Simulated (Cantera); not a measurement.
**Reactions in the system F-H-Li-O**

Source: NASA polynomial tables (part measured, part estimated), evaluated in Cantera. Values are per mole of reaction as written; species without (g) are pure solids or liquids, kept so even where they would boil at 1 bar.

2 LiOH + F2(g) = 2 Li + 2 O(g) + 2 HF(g)

| T (K) | ΔH° (kJ) | ΔS° (J/K) | ΔG° (kJ) | log10 K | condensed phases |
|---|---|---|---|---|---|
| 300 | 923.2 | 439.4 | 791.4 | -137.78 | LiOH(s), Li(s) |
| 1525 | 846.6 | 360.0 | 297.5 | -10.19 | LiOH(l), Li(l) |
| 1575 | 844.2 | 358.5 | 279.5 | -9.27 | LiOH(l), Li(l) |
| 1625 | 841.9 | 357.1 | 261.7 | -8.41 | LiOH(l), Li(l) |
| 1675 | 839.6 | 355.7 | 243.8 | -7.60 | LiOH(l), Li(l) |
| 1725 | 837.3 | 354.3 | 226.1 | -6.85 | LiOH(l), Li(l) |
| 1775 | 835.1 | 353.1 | 208.4 | -6.13 | LiOH(l), Li(l) |
| 1825 | 832.9 | 351.8 | 190.8 | -5.46 | LiOH(l), Li(l) |
| 1875 | 830.7 | 350.7 | 173.2 | -4.83 | LiOH(l), Li(l) |
| 1925 | 828.6 | 349.5 | 155.7 | -4.23 | LiOH(l), Li(l) |
